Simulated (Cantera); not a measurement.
A Cantera script and what it prints.

```python
import numpy as np
import cantera as ct

gas_names = """
    H NH3 CH4
""".split()
cond_names = """
    TiC(s) TiC(L) TiN(s) TiN(L)
""".split()


def load(file, names, dense=False):
    # The tables refer to 1 bar. Condensed volumes are neglected.
    table = {s.name: s for s in ct.Species.list_from_file(file)}
    out = []
    for n in names:
        d = dict(table[n].input_data)
        d["thermo"] = dict(d["thermo"], **{"reference-pressure": 1e5})
        if dense:
            d["equation-of-state"] = {"model": "constant-volume", "density": "1e6 g/cm^3"}
        out.append(ct.Species.from_dict(d))
    return out


species = {s.name: s for s in load("nasa_gas.yaml", gas_names) + load("nasa_condensed.yaml", cond_names)}
# Each term lists the table entries of one substance; the one whose range holds T is used.
reactions = {
    'H(g) + NH3(g) + TiC = CH4(g) + TiN':
        [(-1, ['H']), (-1, ['NH3']), (-1, ['TiC(s)', 'TiC(L)']), (1, ['CH4']), (1, ['TiN(s)', 'TiN(L)'])],
}


def pick(names, T):
    return next(species[n] for n in names if species[n].thermo.min_temp <= T <= species[n].thermo.max_temp)


results = []
for label, terms in reactions.items():
    print(label)
    print("     T/K   dH/kJ  dS/(J/K)   dG/kJ   log10 K")
    for T in [300, 1525, 1725, 1925, 2125, 2325, 2525, 2725, 2925]:
        used = [(nu, pick(names, T)) for nu, names in terms]
        dH = sum(nu * s.thermo.h(T) for nu, s in used) / 1e6
        dS = sum(nu * s.thermo.s(T) for nu, s in used) / 1e3
        dG = dH - T * dS / 1e3
        logK = -dG * 1e6 / (ct.gas_constant * T * np.log(10))
        results.append((label, T, dH, dS, dG, logK, [s.name for _, s in used]))
        print(f"{T:8g} {dH:8.1f} {dS:8.1f} {dG:8.1f} {logK:8.2f}")
```

It prints:

```
H(g) + NH3(g) + TiC = CH4(g) + TiN
     T/K   dH/kJ  dS/(J/K)   dG/kJ   log10 K
     300   -400.2   -115.2   -365.7    63.67
    1525   -406.7   -129.1   -209.9     7.19
    1725   -405.5   -128.3   -184.1     5.57
    1925   -403.9   -127.5   -158.5     4.30
    2125   -402.0   -126.5   -133.1     3.27
    2325   -399.9   -125.6   -107.9     2.42
    2525   -397.6   -124.6    -82.9     1.71
    2725   -395.2   -123.7    -58.1     1.11
    2925   -392.8   -122.9    -33.4     0.60
```

Source: NASA polynomial tables (part measured, part estimated), evaluated in Cantera. TiN, TiC: taken at fixed stoichiometry. Condensed species are held in their standard states even where they would react or evaporate.
